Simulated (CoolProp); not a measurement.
The fluid at 227.34 K and 0.00517 MPa is compressed adiabatically to 0.0128 MPa with isentropic efficiency 0.8. The same conditions are run with several fluids, on thermodynamics alone (safety and materials aside).

Model: reference Helmholtz-energy equation of state of each fluid (R134a: Tillner-Roth 1994; isobutane: Bücker 2006; R22: Kamei 1995; R1123: Akasaka 2020; R115: Lemmon 2016), in CoolProp.

```json
[
 {"fluid": "R134a", "work (kJ/kg)": "22.0", "final temperature (K)": "257.7", "final density (kg/m³)": "0.612"},
 {"fluid": "isobutane", "work (kJ/kg)": "38.5", "final temperature (K)": "254.9", "final density (kg/m³)": "0.353"},
 {"fluid": "R22", "work (kJ/kg)": "(withheld)", "final temperature (K)": "(withheld)", "final density (kg/m³)": "0.490"},
 {"fluid": "R1123", "work (kJ/kg)": "27.8", "final temperature (K)": "264.9", "final density (kg/m³)": "0.478"},
 {"fluid": "R115", "work (kJ/kg)": "14.4", "final temperature (K)": "(withheld)", "final density (kg/m³)": "(withheld)"}
]
```

Question: Complete the blanks.

Answer: 
- R22, work (kJ/kg): 26.7
- R22, final temperature (K): 272.6
- R115, final temperature (K): 250.3
- R115, final density (kg/m³): 0.954
